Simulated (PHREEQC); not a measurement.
Predominance of Cd at 25 °C: total Cd 0.002 mol/kgw, Cl 0.0085, in an inert sodium salt; pH is set by adding NaOH or an inert acid, and the ionic strength runs from 0.14 to 0.53 mol/kgw over the map. No CO2 enters from the air. The second axis is log10 of total C(4) in mol/kgw; Cd is present as Cd, under 0.21 atm of O2. Solids allowed: Cd(OH)2, Otavite, CdOHCl. Others were left out.  Each point names the form that holds most of the Cd.

All values are PHREEQC results (ion-association model, wateq4f.dat), not measurements.

Which form predominates at each of these points? (1) pH 6.17, log total C(4) -5; (2) pH 7.83, log total C(4) -1.67; (3) pH 7.83, log total C(4) -2; (4) pH 9.5, log total C(4) -5; (5) pH 6.17, log total C(4) -4; (6) pH 9.5, log total C(4) -4.

(1) Cd+2; (2) Otavite (solid); (3) Otavite (solid); (4) Cd(OH)2 (solid); (5) Cd+2; (6) Cd(OH)2 (solid).

Phases and species missing from the database can't appear, and slow reactions may keep a real system off this map.
